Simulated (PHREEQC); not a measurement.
Part of a PHREEQC output (ion-association model, wateq4f.dat) (species under 1e-09 mol/kgw left out):

```
Initial solution 1.

-----------------------------Solution composition------------------------------

	Elements           Molality       Moles

	Cu(2)             4.000e-03   4.000e-03
	N(5)              5.500e-02   5.500e-02
	Na                1.680e-03   1.680e-03
	S(6)              4.840e-03   4.840e-03

----------------------------Description of solution----------------------------

                                       pH  =   1.369      Charge balance
                                       pe  =   4.000
                        Activity of water  =   0.998
                 Ionic strength (mol/kgw)  =   6.529e-02
                       Mass of water (kg)  =   1.000e+00
                 Total alkalinity (eq/kg)  =  -5.500e-02
                       Temperature (°C)  =  55.00
                  Electrical balance (eq)  =   2.015e-15
 Percent error, 100*(Cat-|An|)/(Cat+|An|)  =   0.00
                               Iterations  =   9
                                  Total H  = 1.110674e+02
                                  Total O  = 5.569058e+01

----------------------------Distribution of species----------------------------

                                               Log       Log       Log    mole V
   Species          Molality    Activity  Molality  Activity     Gamma  cm³/mol

   H+              5.118e-02   4.275e-02    -1.291    -1.369    -0.078      0.00
   H2O             5.551e+01   9.980e-01     1.744    -0.001     0.000     18.28
Cu(2)         4.000e-03
   Cu+2            3.857e-03   1.663e-03    -2.414    -2.779    -0.365     (0)
   CuSO4           1.431e-04   1.453e-04    -3.844    -3.838     0.007     (0)
N(5)          5.500e-02
   NO3-            5.500e-02   4.270e-02    -1.260    -1.370    -0.110     (0)
Na            1.680e-03
   Na+             1.676e-03   1.338e-03    -2.776    -2.874    -0.098     (0)
   NaSO4-          3.511e-06   2.824e-06    -5.455    -5.549    -0.095     (0)
S(6)          4.840e-03
   HSO4-           3.824e-03   3.039e-03    -2.417    -2.517    -0.100     (0)
   SO4-2           8.694e-04   3.544e-04    -3.061    -3.450    -0.390     (0)
   CuSO4           1.431e-04   1.453e-04    -3.844    -3.838     0.007     (0)
   NaSO4-          3.511e-06   2.824e-06    -5.455    -5.549    -0.095     (0)

------------------------------Saturation indices-------------------------------

  Phase               SI** log IAP   log K(328 K,   1 atm)

  Antlerite       -14.60     -6.31    8.29  Cu3(OH)4SO4
  Brochantite     -21.70     -6.36   15.34  Cu4(OH)6SO4
  Chalcanthite     -3.69     -6.23   -2.54  CuSO4:5H2O
  Cu(OH)2          -7.66     -0.04    7.62  Cu(OH)2
  Cu2(OH)3NO3     -10.90     -2.82    8.08  Cu2(OH)3NO3
  CuOCuSO4        -15.42     -6.27    9.15  CuO:CuSO4
  CuSO4            -8.02     -6.23    1.79  CuSO4
  H2(g)           -10.74    -14.01   -3.27  H2
  H2O(g)           -0.81     -0.00    0.80  H2O
  Langite         -20.49     -6.36   14.14  Cu4(OH)6SO4:H2O
  Mirabilite       -9.36     -9.21    0.16  Na2SO4:10H2O
  O2(g)           -52.52    -55.57   -3.05  O2
  Tenorite         -6.64     -0.04    6.60  CuO
  Thenardite       -8.98     -9.20   -0.22  Na2SO4

**For a gas, SI = log10(fugacity). Fugacity = pressure * phi / 1 atm.
  For ideal gases, phi = 1.
```

Problem. What share of the Cu does its main species hold, and what mean charge does dissolved Cu carry?

Solution. Cu+2 holds 96 % of the Cu; over all its species the charge per Cu is 1.93.

Precipitation was switched off in this run. Constants without temperature data keep their 25 °C values here. Rows of some solids may be left out of the saturation table. The pe isn't typed and stays at its default of 4, so the indices of metals, sulfur and redox gases mean little. Solids whose constants lack an enthalpy keep their 25 °C log K in the table.
